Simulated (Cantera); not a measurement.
# Equilibrium for silicon carbide growth: SiH2Cl2 + C3H8 + H2

Charge: 1 mol SiH2Cl2, a varied amount of C3H8, 260 mol H2, at 0.0320 bar.

These are equilibrium values from Cantera (NASA tables, ideal gas, pure condensed phases), not measurements of a reactor. Candidate condensed phases: C, C6H6, C7H8, C8H18, Si, SiC; 109 gas species. Mutual solubility and eutectic melting of coexisting phases are not modelled. The tables' values for SiCl3 are old estimates. Rates play no part.

Stable condensed phases:

```
T in K \ n(C3H8) in mol
         0.035 0.041 0.048 0.056 0.065 0.077  0.09  0.11  0.12  0.14
   2425      A     A     A     A     A     A     A     A     A     A
   2350      A     A     A     A     A     A     A     A     A     A
   2275      A     A     A     A     A     A     A     A     A     A
   2200      A     A     A     A     A     A     A     B     B     B
   2125      B     B     B     B     B     B     B     B     B     B
   2050      C     C     C     B     B     B     B     B     B     B
   1975      C     C     C     C     C     C     C     C     C     C
   1900      C     C     C     C     C     C     C     C     C     C
   1825      C     C     C     C     C     C     C     C     C     C
   1750      C     C     C     C     C     C     C     C     C     C
   1675      C     C     C     C     C     C     C     C     C     C
```

A: gas only; B: SiC; C: Si + SiC.
